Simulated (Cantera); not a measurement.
An adiabatic, constant-pressure homogeneous reactor starts with 8.93 % C₂H₄, 19.1 % O₂, 72.0 % N₂, equivalence ratio 1.4, at 1000 K and 0.580 bar.

Cantera simulation using GRI-Mech 3.0 (53 species, 325 reactions); the numbers are that mechanism's predictions, not measurements. GRI-Mech 3.0 was tuned for natural gas; its chemistry of ethylene as a main component is partial and can be far from experiment.

Predict: time of steepest temperature rise; temperature at 1.00 s; equilibrium temperature; x(O₂) at 1.00 s; x(H₂) at 1.00 s.


```
Quantity                                                            Result
---------------------------------  ---------------------------------------
time of steepest temperature rise                                  0.282 s
temperature at 1.00 s                                               2629 K
equilibrium temperature                                             2629 K
x(O₂) at 1.00 s                    0.00202 (gas-phase equilibrium 0.00202)
x(H₂) at 1.00 s                      0.0371 (gas-phase equilibrium 0.0371)
```
